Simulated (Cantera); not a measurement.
# Counterflow diffusion flame

A counterflow diffusion flame at 1.00 atm, nozzles 20 mm apart: fuel side 45.5 % C2H6, 54.5 % N2 at 550 K, oxidiser side 21.0 % O2, 79.0 % N2 at 650 K, fuel mass flux 0.88 times the oxidiser's; mixture-averaged transport, no radiation.

Cantera simulation using GRI-Mech 3.0 (53 species, 325 reactions); the numbers are that mechanism's predictions, not measurements. GRI-Mech 3.0 has no aromatics or soot, which form on the fuel side of real flames. The maximum strain rate includes the flame's own expansion and is several times the mean.

| oxidiser flux (kg/m²/s) | max strain (1/s) | mean strain (1/s) | T max (K) | peak x OH | peak x H | peak x NO | peak x CO | peak x C2H2 |
|---|---|---|---|---|---|---|---|---|
| 0.25 | 193 | 40.3 | 2097 | 0.00773 | 0.00430 | 0.000295 | 0.0604 | 0.0344 |
| 0.34 | 255 | 54.8 | 2079 | 0.00776 | 0.00458 | 0.000279 | 0.0601 | 0.0330 |
| 0.45 | 331 | 72.5 | 2062 | 0.00774 | 0.00483 | 0.000263 | 0.0598 | 0.0317 |
| 0.6 | 431 | 96.6 | 2045 | 0.00771 | 0.00508 | 0.000246 | 0.0596 | 0.0303 |
| 0.8 | 562 | 129 | 2029 | 0.00764 | 0.00532 | 0.000227 | 0.0594 | 0.0289 |
| 1.1 | 753 | 177 | 2010 | 0.00753 | 0.00556 | 0.000204 | 0.0594 | 0.0272 |
| 1.4 | 941 | 225 | 1994 | 0.00740 | 0.00571 | 0.000184 | 0.0594 | 0.0257 |
| 1.9 | 1250 | 306 | 1973 | 0.00717 | 0.00585 | 0.000156 | 0.0597 | 0.0238 |
| 2.5 | 1600 | 403 | 1951 | 0.00688 | 0.00590 | 0.000130 | 0.0601 | 0.0217 |
x: mole fraction; the columns are a selection and need not sum to one.
